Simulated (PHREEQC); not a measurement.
PHREEQC input (ion-association model, wateq4f.dat):

```
SOLUTION 1
  temp 25
  units mmol/kgw
  pH 7 charge
  F 29.9
  N(-3) 13
  Si 0.54
END
```

Output (species under 1e-08 mol/kgw left out):

```
Initial solution 1.

-----------------------------Solution composition------------------------------

	Elements           Molality       Moles

	F                 2.990e-02   2.990e-02
	N(-3)             1.300e-02   1.300e-02
	Si                5.400e-04   5.400e-04

----------------------------Description of solution----------------------------

                                       pH  =   3.111      Charge balance
                                       pe  =   4.000
                        Activity of water  =   0.999
                 Ionic strength (mol/kgw)  =   1.440e-02
                       Mass of water (kg)  =   1.000e+00
                 Total alkalinity (eq/kg)  =  -1.690e-02
                       Temperature (°C)  =  25.00
                  Electrical balance (eq)  =  -1.017e-13
 Percent error, 100*(Cat-|An|)/(Cat+|An|)  =  -0.00
                               Iterations  =   9
                                  Total H  = 1.110792e+02
                                  Total O  = 5.550622e+01

----------------------------Distribution of species----------------------------

                                               Log       Log       Log    mole V
   Species          Molality    Activity  Molality  Activity     Gamma  cm³/mol

   H+              8.599e-04   7.749e-04    -3.066    -3.111    -0.045      0.00
   H2O             5.551e+01   9.993e-01     1.744    -0.000     0.000     18.07
F             2.990e-02
   HF              1.248e-02   1.252e-02    -1.904    -1.902     0.001     (0)
   F-              1.219e-02   1.077e-02    -1.914    -1.968    -0.054     (0)
   HF2-            5.858e-04   5.176e-04    -3.232    -3.286    -0.054     (0)
   SiF6-2          5.400e-04   3.372e-04    -3.268    -3.472    -0.205     (0)
   H2F2            4.072e-04   4.086e-04    -3.390    -3.389     0.001     (0)
N(-3)         1.300e-02
   NH4+            1.300e-02   1.152e-02    -1.886    -1.938    -0.052     (0)
Si            5.400e-04
   SiF6-2          5.400e-04   3.372e-04    -3.268    -3.472    -0.205     (0)

------------------------------Saturation indices-------------------------------

  Phase               SI** log IAP   log K(298 K,   1 atm)

  Chalcedony       -5.85     -9.40   -3.55  SiO2
  Cristobalite     -5.82     -9.40   -3.59  SiO2
  H2(g)           -14.22    -17.37   -3.15  H2
  H2O(g)           -1.51     -0.00    1.51  H2O
  NH3(g)           -9.84     -8.07    1.77  NH3
  O2(g)           -54.75    -57.64   -2.89  O2
  Quartz           -5.42     -9.40   -3.98  SiO2
  Silicagel        -6.39     -9.40   -3.02  SiO2
  SiO2(a)          -6.69     -9.40   -2.71  SiO2

**For a gas, SI = log10(fugacity). Fugacity = pressure * phi / 1 atm.
  For ideal gases, phi = 1.
```

This is a speciation only: nothing precipitates in the calculation. SiF6-2 is the database's only silicon fluoride. Rows of some solids may be left out of the saturation table. The pe isn't typed and stays at its default of 4, so the indices of metals, sulfur and redox gases mean little.
